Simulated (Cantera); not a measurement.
Cantera with NASA thermochemical tables; ideal gases at 1 bar, condensed phases pure. Values are per mole of reaction as written; species without (g) are pure solids or liquids, kept so even where they would boil at 1 bar.

H₂O₂(g) + 2 CrN = H₂O(g) + 2 Cr + N₂O(g)

```csv
T (K),ΔH° (kJ),ΔS° (J/K),ΔG° (kJ),log10 K
748,___,___,___,___
898,___,___,___,___
1048,200.6,128.5,66.0,-3.29
1198,199.8,127.8,46.8,-2.04
1348,199.7,127.7,27.6,-1.07
1498,___,___,___,___
```

Problem. What belongs in the gaps?

Solution. 
- 748, ΔH° (kJ): 203.6
- 748, ΔS° (J/K): 131.9
- 748, ΔG° (kJ): 104.9
- 748, log10 K: -7.33
- 898, ΔH° (kJ): 201.9
- 898, ΔS° (J/K): 129.8
- 898, ΔG° (kJ): 85.3
- 898, log10 K: -4.96
- 1498, ΔH° (kJ): 200.3
- 1498, ΔS° (J/K): 128.1
- 1498, ΔG° (kJ): 8.4
- 1498, log10 K: -0.29
